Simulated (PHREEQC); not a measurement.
PHREEQC input (ion-association model, phreeqc.dat):

```
SOLUTION 1
  temp 25
  units mol/kgw
  pH 7 charge
  C(4) 0.006
  Na 0.006
  Cl 0.035
  Li 0.035
END
```

Output (species under 1e-12 mol/kgw left out):

```
Initial solution 1.

-----------------------------Solution composition------------------------------

	Elements           Molality       Moles

	C(4)              6.000e-03   6.000e-03
	Cl                3.500e-02   3.500e-02
	Li                3.500e-02   3.500e-02
	Na                6.000e-03   6.000e-03

----------------------------Description of solution----------------------------

                                       pH  =   8.169      Charge balance
                                       pe  =   4.000
    Specific Conductance (µS/cm,  25°C)  = 4036
                        Density (g/cm³)  =   0.99829
                               Volume (L)  =   1.00370
                        Activity of water  =   0.999
                 Ionic strength (mol/kgw)  =   4.105e-02
                       Mass of water (kg)  =   1.000e+00
                 Total alkalinity (eq/kg)  =   6.000e-03
                       Total CO2 (mol/kg)  =   6.000e-03
                       Temperature (°C)  =  25.00
                  Electrical balance (eq)  =   5.241e-16
 Percent error, 100*(Cat-|An|)/(Cat+|An|)  =   0.00
                               Iterations  =   8
                                  Total H  = 1.110183e+02
                                  Total O  = 5.552414e+01

----------------------------Distribution of species----------------------------

                                               Log       Log       Log    mole V
   Species          Molality    Activity  Molality  Activity     Gamma  cm³/mol

   OH-             1.811e-06   1.493e-06    -5.742    -5.826    -0.084     -3.90
   H+              7.855e-09   6.769e-09    -8.105    -8.169    -0.065      0.00
   H2O             5.551e+01   9.986e-01     1.744    -0.001     0.000     18.07
C(4)          6.000e-03
   HCO3-           5.840e-03   4.902e-03    -2.234    -2.310    -0.076     24.94
   CO2             7.401e-05   7.471e-05    -4.131    -4.127     0.004     34.43
   CO3-2           6.841e-05   3.397e-05    -4.165    -4.469    -0.304     -4.61
   NaHCO3          1.365e-05   1.378e-05    -4.865    -4.861     0.004      1.80
   NaCO3-          3.799e-06   3.162e-06    -5.420    -5.500    -0.080     -0.68
   (CO2)2          1.015e-10   1.025e-10    -9.994    -9.989     0.004     68.87
Cl            3.500e-02
   Cl-             3.500e-02   2.894e-02    -1.456    -1.538    -0.083     18.23
Li            3.500e-02
   Li+             3.500e-02   2.953e-02    -1.456    -1.530    -0.074     -1.25
Na            6.000e-03
   Na+             5.983e-03   5.000e-03    -2.223    -2.301    -0.078     -1.24
   NaHCO3          1.365e-05   1.378e-05    -4.865    -4.861     0.004      1.80
   NaCO3-          3.799e-06   3.162e-06    -5.420    -5.500    -0.080     -0.68

------------------------------Saturation indices-------------------------------

  Phase               SI** log IAP   log K(298 K,   1 atm)

  CO2(g)           -2.66     -4.13   -1.47  CO2
  H2(g)           -24.39    -27.49   -3.10  H2
  H2O(g)           -1.50     -0.00    1.50  H2O
  Halite           -5.41     -3.84    1.57  NaCl
  O2(g)           -34.51    -37.40   -2.89  O2

**For a gas, SI = log10(fugacity). Fugacity = pressure * phi / 1 atm.
  For ideal gases, phi = 1.
```

No solid was allowed to form. Rows of some solids may be left out of the saturation table. The pe isn't typed and stays at its default of 4, so the indices of metals, sulfur and redox gases mean little.
